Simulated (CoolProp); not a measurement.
A simple Rankine cycle with R1234ze(Z): condensing at 322.15 K, boiler at 2.37 MPa, turbine inlet 403.3 K, turbine efficiency 0.7, pump efficiency 0.8, no recuperator. Each further row changes one setting.

Values from CoolProp's reference Helmholtz-energy equation of state, Akasaka 2019.

```csv
case,thermal efficiency (%),net work (kJ/kg),heat in (kJ/kg),turbine exit temperature (K),volume ratio over the turbine
as stated,10.3,[?],228,336.8,8.01
turbine inlet 423.3 K,10.6,27.5,260,364.4,7.21
condensing temperature 314.15 K,[?],27.0,239,[?],[?]
boiler pressure 1.66 MPa,[?],[?],249,358.4,4.78
turbine efficiency 0.6,8.7,19.8,228,[?],[?]
```

Complete the blanks.


- as stated, net work (kJ/kg): 23.5
- condensing temperature 314.15 K, thermal efficiency (%): 11.3
- condensing temperature 314.15 K, turbine exit temperature (K): 331.0
- condensing temperature 314.15 K, volume ratio over the turbine: 10.2
- boiler pressure 1.66 MPa, thermal efficiency (%): 9.0
- boiler pressure 1.66 MPa, net work (kJ/kg): 22.4
- turbine efficiency 0.6, turbine exit temperature (K): 340.5
- turbine efficiency 0.6, volume ratio over the turbine: 8.14
